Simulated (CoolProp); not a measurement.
Diethyl ether at 293.15 K and 0.308 MPa is throttled through a valve to 0.142 MPa with no heat exchange. Each further row changes one setting.

The numbers come from the reference Helmholtz-energy equation of state, Thol 2014 in CoolProp.

```tsv
case	temperature change (K)	final phase	final density (kg/m³)
as stated	?	liquid	714
outlet pressure 0.0426 MPa	?	?	27.2
outlet pressure 0.185 MPa	?	liquid	714
```

Task: What belongs in the gaps?

Result: 
- as stated, temperature change (K): +0.1
- outlet pressure 0.0426 MPa, temperature change (K): -7.8
- outlet pressure 0.0426 MPa, final phase: two-phase, vapour fraction 0.049
- outlet pressure 0.185 MPa, temperature change (K): +0.0
